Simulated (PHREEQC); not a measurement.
Part of a PHREEQC output (ion-association model, phreeqc.dat) (species under 1e-09 mol/kgw left out):

```
Initial solution 1.

-----------------------------Solution composition------------------------------

	Elements           Molality       Moles

	C(4)              2.879e-02   2.879e-02  Equilibrium with CO2(g)
	Tma               2.400e-03   2.400e-03

----------------------------Description of solution----------------------------

                                       pH  =   5.247      Charge balance
                                       pe  =   4.000
    Specific Conductance (µS/cm,  35°C)  = 129
                        Density (g/cm³)  =   0.99453
                               Volume (L)  =   1.00699
                        Activity of water  =   0.999
                 Ionic strength (mol/kgw)  =   2.406e-03
                       Mass of water (kg)  =   1.000e+00
                 Total alkalinity (eq/kg)  =   2.400e-03
                       Total CO2 (mol/kg)  =   2.879e-02
                       Temperature (°C)  =  35.00
                  Electrical balance (eq)  =  -1.065e-13
 Percent error, 100*(Cat-|An|)/(Cat+|An|)  =  -0.00
                               Iterations  =  10
                                  Total H  = 1.110148e+02
                                  Total O  = 5.556620e+01

----------------------------Distribution of species----------------------------

                                               Log       Log       Log    mole V
   Species          Molality    Activity  Molality  Activity     Gamma  cm³/mol

   H+              5.957e-06   5.659e-06    -5.225    -5.247    -0.022      0.00
   OH-             3.904e-09   3.693e-09    -8.409    -8.433    -0.024     -3.82
   H2O             5.551e+01   9.995e-01     1.744    -0.000     0.000     18.12
C(4)          2.879e-02
   CO2             2.635e-02   2.636e-02    -1.579    -1.579     0.000     34.92
   HCO3-           2.406e-03   2.280e-03    -2.619    -2.642    -0.023     25.28
   (CO2)2          1.741e-05   1.742e-05    -4.759    -4.759     0.000     69.83
   CO3-2           2.796e-08   2.253e-08    -7.554    -7.647    -0.094     -4.79
Tma           2.400e-03
   Tma+            2.400e-03   2.271e-03    -2.620    -2.644    -0.024     (0)

------------------------------Saturation indices-------------------------------

  Phase               SI** log IAP   log K(308 K,   1 atm)

  CO2(g)           -0.00     -1.58   -1.58  CO2	 Pressure   1.0 atm, phi 0.995
  H2(g)           -18.57    -21.69   -3.12  H2
  H2O(g)           -1.26     -0.00    1.26  H2O
  O2(g)           -42.93    -45.89   -2.96  O2

**For a gas, SI = log10(fugacity). Fugacity = pressure * phi / 1 atm.
  For ideal gases, phi = 1.
```

Question: What share of the C does its main species hold, and what mean charge does dissolved C carry?

Answer: CO2 holds 92 % of the C; over all its species the charge per C is -0.08.

This is a speciation only: nothing precipitates in the calculation. Complexes and solids missing from the database can't appear. (CH3)4N+ isn't in the database: it is added as a free cation with an ion size of 4 Å. Rows of some solids may be left out of the saturation table. The pe isn't typed and stays at its default of 4, so the indices of metals, sulfur and redox gases mean little. The printed conductance leaves out ions that have no diffusion coefficient in the database. Solids whose constants lack an enthalpy keep their 25 °C log K in the table.
